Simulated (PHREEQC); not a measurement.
Synthetic water in mg/L, 25 °C, pH 7.12, pe -0.9:

```
constituent         mg/L
------------------  ----
Na                  1720
K                    352
Ca                  93.4
Mg                   211
Cl                  3300
S(6) as SO4          595
Alkalinity as HCO3  25.8
Si as SiO2          13.9
Ba                  2.47
```

Cl is adjusted to close the charge balance.
Valence states are taken as typed.

Computed with PHREEQC (ion-association model, phreeqc.dat).

Precipitation was switched off in this run.

Predict the specific conductance, density.

specific conductance 10700 µS/cm; density 1.002 g/cm³.

In which forms is C present?

HCO3- 83 %, CO2 11 %, MgHCO3+ 3.0 %, NaHCO3 2.1 %, CaHCO3+ 0.8 % of the C.

Examples of supersaturated solids here: Barite, Quartz (slow to form). Others may be too. Complexes and solids missing from the database can't appear.
